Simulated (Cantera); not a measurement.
Input (Python, Cantera) and output of one run.

```python
import numpy as np
import cantera as ct

gas_names = """
    H2 NO NH3 CrO3
""".split()
cond_names = """
    CrN(s)
""".split()


# ... load() reads the species with a 1 bar reference pressure and builds the phases ...
species = {s.name: s for s in load("nasa_gas.yaml", gas_names) + load("nasa_condensed.yaml", cond_names)}
# Each term lists the table entries of one substance; the one whose range holds T is used.
reactions = {
    'CrN + 6 H2(g) + 3 NO(g) = 4 NH3(g) + CrO3(g)':
        [(-1, ['CrN(s)']), (-6, ['H2']), (-3, ['NO']), (4, ['NH3']), (1, ['CrO3'])],
}


def pick(names, T):
    return next(species[n] for n in names if species[n].thermo.min_temp <= T <= species[n].thermo.max_temp)


results = []
for label, terms in reactions.items():
    print(label)
    print("     T/K   dH/kJ  dS/(J/K)   dG/kJ   log10 K")
    for T in [525, 625, 725, 825, 925]:
        used = [(nu, pick(names, T)) for nu, names in terms]
        dH = sum(nu * s.thermo.h(T) for nu, s in used) / 1e6
        dS = sum(nu * s.thermo.s(T) for nu, s in used) / 1e3
        dG = dH - T * dS / 1e3
        logK = -dG * 1e6 / (ct.gas_constant * T * np.log(10))
        results.append((label, T, dH, dS, dG, logK, [s.name for _, s in used]))
        print(f"{T:8g} {dH:8.1f} {dS:8.1f} {dG:8.1f} {logK:8.2f}")
```

Result:

```
CrN + 6 H2(g) + 3 NO(g) = 4 NH3(g) + CrO3(g)
     T/K   dH/kJ  dS/(J/K)   dG/kJ   log10 K
     525   -654.7   -471.0   -407.4    40.53
     625   -661.6   -483.1   -359.6    30.06
     725   -667.3   -491.6   -310.9    22.40
     825   -672.2   -497.9   -261.4    16.55
     925   -676.3   -502.7   -211.4    11.94
```

Source: NASA polynomial tables (part measured, part estimated), evaluated in Cantera. Condensed species are held in their standard states even where they would react or evaporate.
